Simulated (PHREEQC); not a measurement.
0.01 mol of Hematite (Fe2O3) is brought to equilibrium with 1 kg of water holding 100 mmol/kgw NaCl, at 25 °C, the pH being set by adding NaOH or HCl. O2 is buffered at 0.21 atm. The system is closed to CO2. Names ending in (a), (am) or -a are amorphous solids. Only these solids could form: Hematite, Fe(OH)3(a).

The numbers come from PHREEQC with the ion-association model, phreeqc.dat.

| pH | dissolved Fe (mol/kgw) | FeOH+2 (mol/kgw) |
|---|---|---|
| 3 | 3.27e-10 | 1.71e-10 |
| 3.83 | 8.11e-12 | 3.73e-12 |
| 4.67 | 6.55e-13 | 7.79e-14 |
| 5.5 | 8.92e-14 | 0 |
| 6.33 | 1.52e-14 | 0 |
| 7.17 | 0 | 0 |
| 8 | 0 | 0 |
| 8.83 | 0 | 0 |
| 9.67 | 1.73e-14 | 0 |
| 10.5 | 1.02e-13 | 0 |
| 11.33 | 6.73e-13 | 0 |
| 12.17 | 4.69e-12 | 0 |
| 13 | 3.32e-11 | 0 |

Complexes and solids missing from the database can't appear.
